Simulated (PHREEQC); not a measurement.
PHREEQC input (ion-association model, phreeqc.dat):

```
SOLUTION 1
  temp 20
  units mol/kgw
  pH 7 charge
  Cl 0.26002
  Ca 0.13
  S(6) 6e-05
  Na 0.00012
  K 1.95e-05
END
```

Output (species under 1e-12 mol/kgw left out):

```
Initial solution 1.

-----------------------------Solution composition------------------------------

	Elements           Molality       Moles

	Ca                1.300e-01   1.300e-01
	Cl                2.600e-01   2.600e-01
	K                 1.950e-05   1.950e-05
	Na                1.200e-04   1.200e-04
	S(6)              6.000e-05   6.000e-05

----------------------------Description of solution----------------------------

                                       pH  =   6.376      Charge balance
                                       pe  =   4.000
    Specific Conductance (µS/cm,  20°C)  = 20422
                        Density (g/cm³)  =   1.01002
                               Volume (L)  =   1.00437
                        Activity of water  =   0.993
                 Ionic strength (mol/kgw)  =   3.901e-01
                       Mass of water (kg)  =   1.000e+00
                 Total alkalinity (eq/kg)  =  -5.000e-07
                       Temperature (°C)  =  20.00
                  Electrical balance (eq)  =  -6.274e-14
 Percent error, 100*(Cat-|An|)/(Cat+|An|)  =  -0.00
                               Iterations  =   5
                                  Total H  = 1.110124e+02
                                  Total O  = 5.550646e+01

----------------------------Distribution of species----------------------------

                                               Log       Log       Log    mole V
   Species          Molality    Activity  Molality  Activity     Gamma  cm³/mol

   H+              5.434e-07   4.207e-07    -6.265    -6.376    -0.111      0.00
   OH-             2.469e-08   1.616e-08    -7.607    -7.791    -0.184     -3.37
   H2O             5.551e+01   9.934e-01     1.744    -0.003     0.000     18.05
Ca            1.300e-01
   Ca+2            1.300e-01   3.579e-02    -0.886    -1.446    -0.560    -17.07
   CaSO4           3.371e-05   3.688e-05    -4.472    -4.433     0.039      7.30
   CaOH+           1.915e-08   1.402e-08    -7.718    -7.853    -0.135     (0)
   CaHSO4+         1.300e-10   9.522e-11    -9.886   -10.021    -0.135     (0)
Cl            2.600e-01
   Cl-             2.600e-01   1.739e-01    -0.585    -0.760    -0.175     18.43
K             1.950e-05
   K+              1.950e-05   1.294e-05    -4.710    -4.888    -0.178      9.31
   KSO4-           7.075e-10   5.008e-10    -9.150    -9.300    -0.150     34.50
Na            1.200e-04
   Na+             1.200e-04   8.690e-05    -3.921    -4.061    -0.140     -0.98
   NaSO4-          3.587e-09   2.539e-09    -8.445    -8.595    -0.150     19.31
S(6)          6.000e-05
   CaSO4           3.371e-05   3.688e-05    -4.472    -4.433     0.039      7.30
   SO4-2           2.628e-05   6.020e-06    -4.580    -5.220    -0.640     15.93
   NaSO4-          3.587e-09   2.539e-09    -8.445    -8.595    -0.150     19.31
   KSO4-           7.075e-10   5.008e-10    -9.150    -9.300    -0.150     34.50
   HSO4-           3.022e-10   2.213e-10    -9.520    -9.655    -0.135     40.41
   CaHSO4+         1.300e-10   9.522e-11    -9.886   -10.021    -0.135     (0)

------------------------------Saturation indices-------------------------------

  Phase               SI** log IAP   log K(293 K,   1 atm)

  Gypsum           -2.09     -6.67   -4.58  CaSO4:2H2O
  H2(g)           -20.79    -23.88   -3.09  H2
  H2O(g)           -1.64     -0.00    1.63  H2O
  Halite           -6.39     -4.82    1.57  NaCl
  O2(g)           -43.41    -46.27   -2.85  O2
  Sylvite          -6.52     -5.65    0.87  KCl

**For a gas, SI = log10(fugacity). Fugacity = pressure * phi / 1 atm.
  For ideal gases, phi = 1.
```

Precipitation was switched off in this run. Species that the database lacks are ignored. Rows of some solids may be left out of the saturation table. The pe isn't typed and stays at its default of 4, so the indices of metals, sulfur and redox gases mean little.
